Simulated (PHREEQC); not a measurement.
Part of a PHREEQC output (ion-association model, wateq4f.dat) (species under 1e-09 mol/kgw left out):

```
Initial solution 1.

-----------------------------Solution composition------------------------------

	Elements           Molality       Moles

	Cu(2)             7.900e-03   7.900e-03
	K                 1.300e-02   1.300e-02
	S(6)              7.900e-03   7.900e-03
	Si                4.100e-04   4.100e-04

----------------------------Description of solution----------------------------

                                       pH  =   7.810      Charge balance
                                       pe  =   4.000
                        Activity of water  =   1.000
                 Ionic strength (mol/kgw)  =   2.415e-02
                       Mass of water (kg)  =   1.000e+00
                 Total alkalinity (eq/kg)  =   1.300e-02
                       Temperature (°C)  =  25.00
                  Electrical balance (eq)  =   2.499e-13
 Percent error, 100*(Cat-|An|)/(Cat+|An|)  =   0.00
                               Iterations  =  13
                                  Total H  = 1.110271e+02
                                  Total O  = 5.555245e+01

----------------------------Distribution of species----------------------------

                                               Log       Log       Log    mole V
   Species          Molality    Activity  Molality  Activity     Gamma  cm³/mol

   OH-             7.538e-07   6.457e-07    -6.123    -6.190    -0.067     (0)
   H+              1.756e-08   1.550e-08    -7.755    -7.810    -0.054      0.00
   H2O             5.551e+01   9.995e-01     1.744    -0.000     0.000     18.07
Cu(2)         7.900e-03
   Cu(OH)2         5.252e-03   5.282e-03    -2.280    -2.277     0.002     (0)
   Cu2(OH)2+2      1.222e-03   6.722e-04    -2.913    -3.172    -0.260     (0)
   Cu+2            1.063e-04   6.077e-05    -3.974    -4.216    -0.243     (0)
   CuSO4           5.149e-05   5.178e-05    -4.288    -4.286     0.002     (0)
   CuOH+           4.561e-05   3.919e-05    -4.341    -4.407    -0.066     (0)
   Cu(OH)3-        2.384e-08   2.053e-08    -7.623    -7.688    -0.065     (0)
K             1.300e-02
   K+              1.263e-02   1.083e-02    -1.898    -1.965    -0.067     (0)
   KSO4-           3.664e-04   3.176e-04    -3.436    -3.498    -0.062     (0)
S(6)          7.900e-03
   SO4-2           7.482e-03   4.173e-03    -2.126    -2.379    -0.254     (0)
   KSO4-           3.664e-04   3.176e-04    -3.436    -3.498    -0.062     (0)
   CuSO4           5.149e-05   5.178e-05    -4.288    -4.286     0.002     (0)
   HSO4-           7.294e-09   6.288e-09    -8.137    -8.201    -0.064     (0)
Si            4.100e-04
   H4SiO4          4.055e-04   4.077e-04    -3.392    -3.390     0.002     (0)
   H3SiO4-         4.514e-06   3.880e-06    -5.345    -5.411    -0.066     (0)

------------------------------Saturation indices-------------------------------

  Phase               SI** log IAP   log K(298 K,   1 atm)

  Antlerite         7.92     16.21    8.29  Cu3(OH)4SO4
  Brochantite      12.27     27.61   15.34  Cu4(OH)6SO4
  Chalcanthite     -3.96     -6.60   -2.64  CuSO4:5H2O
  Chalcedony        0.16     -3.39   -3.55  SiO2
  Cristobalite      0.20     -3.39   -3.59  SiO2
  Cu(OH)2           2.76     11.40    8.64  Cu(OH)2
  CuOCuSO4         -6.72      4.81   11.53  CuO:CuSO4
  CuSO4            -9.61     -6.60    3.01  CuSO4
  Dioptase          1.51      8.01    6.50  CuSiO3:H2O
  H2(g)           -23.62    -26.77   -3.15  H2
  H2O(g)           -1.51     -0.00    1.51  H2O
  Langite          10.82     27.61   16.79  Cu4(OH)6SO4:H2O
  O2(g)           -35.95    -38.84   -2.89  O2
  Quartz            0.59     -3.39   -3.98  SiO2
  Silicagel        -0.37     -3.39   -3.02  SiO2
  SiO2(a)          -0.68     -3.39   -2.71  SiO2
  Tenorite          3.78     11.40    7.62  CuO

**For a gas, SI = log10(fugacity). Fugacity = pressure * phi / 1 atm.
  For ideal gases, phi = 1.
```

Question: What share of the Cu does its main species hold, and what mean charge does dissolved Cu carry?

Answer: Cu(OH)2 holds 66 % of the Cu; over all its species the charge per Cu is 0.34.

No solid was allowed to form. The solution is supersaturated, for example in Brochantite, Cu(OH)2, so a real one may precipitate; this is no full list. Species that the database lacks are ignored. The database's constant for dissolved Cu(OH)2 is higher than later reviews accept. Rows of some solids may be left out of the saturation table. The pe isn't typed and stays at its default of 4, so the indices of metals, sulfur and redox gases mean little.
